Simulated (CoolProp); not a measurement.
The fluid at 411.92 K and 0.802 MPa flows at 0.12 m/s in a round tube of 20 mm bore and 45 µm roughness, fully developed (64/Re and Nu = 3.66 if laminar; Colebrook and Gnielinski if turbulent). The same conditions are run with several fluids, on thermodynamics alone (safety and materials aside).

Computed with CoolProp (reference Helmholtz-energy equation of state of each fluid (R227EA: Lemmon 2016; R123: Younglove 1994; C2F6 (R116): Lemmon 2006; CHF3 (R23): Penoncello 2003)).

```
fluid        Reynolds number  Darcy friction factor  pressure drop (Pa/m)  heat-transfer coefficient (W/(m² K))  mass flow (kg/h)
-----------  ---------------  ---------------------  --------------------  ------------------------------------  ----------------
R227EA                  6330                 0.0377                 0.580                                  24.6              5.81
R123                    6650                 0.0372                 0.545                                  19.3              5.52
C2F6 (R116)             4060                 0.0420                 0.501                                  17.3              4.50
CHF3 (R23)              2000                 0.0320                 0.192                                  3.75              2.27
```

Transport values come from each fluid's own correlations; those of R227EA, C2F6 (R116) are estimates that may be off by 10 % or more.
